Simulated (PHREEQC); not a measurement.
Consider water at 25 °C with 0.0038 mol/kgw SrCl2, 0.0068 mol/kgw Na2SO4 and 0.0021 mol/kgw NaCl. Closed to the air; pH follows from the charge balance.

Model: ion-association model, wateq4f.dat, run in PHREEQC.

Each row changes one thing in this solution. No solid was allowed to form.

| case | pH | ionic strength (mol/kgw) | SO4-2 (mol/kgw) | Sr+2 (mol/kgw) | SrSO4 (mol/kgw) | NaSO4- (mol/kgw) | SI of Celestite (SrSO4) | SI of Mirabilite (Na2SO4:10H2O) |
|---|---|---|---|---|---|---|---|---|
| as made | 7.05 | 0.0298 | 0.00566 | 0.00289 | 0.000908 | 0.000231 | +1.30 | -5.17 |
| Na2SO4 replaced by CdSO4 at the same molality | 6.14 | 0.0286 | 0.00449 | 0.00303 | 0.000770 | 2.49e-5 | +1.23 | -7.01 |
| temperature from 25 to 30 °C | 6.97 | 0.0297 | 0.00563 | 0.00286 | 0.000938 | 0.000236 | +1.31 | -5.41 |
| diluted 5-fold with water | 7.01 | 0.00641 | 0.00126 | 0.000675 | 8.54e-5 | 1.41e-5 | +0.27 | -7.01 |
| temperature from 25 to 65 °C | 6.57 | 0.0289 | 0.00541 | 0.00268 | 0.00112 | 0.000265 | +1.41 | -6.87 |
| Na2SO4 from 0.0068 to 0.0136 mol/kgw | 7.08 | 0.0477 | 0.0116 | 0.00253 | 0.00127 | 0.000769 | +1.45 | -4.41 |
| diluted 2-fold with water | 7.03 | 0.0154 | 0.00298 | 0.00155 | 0.000345 | 7.13e-5 | +0.88 | -5.95 |
| 0.00011 mol/kgw HF added | 4.17 | 0.0299 | 0.00564 | 0.00290 | 0.000905 | 0.000231 | +1.30 | -5.17 |

Species that the database lacks are ignored. Some of these states are supersaturated (in Celestite, for instance). At this temperature some constants are extrapolated from 25 °C, and those without enthalpy data are left unchanged.
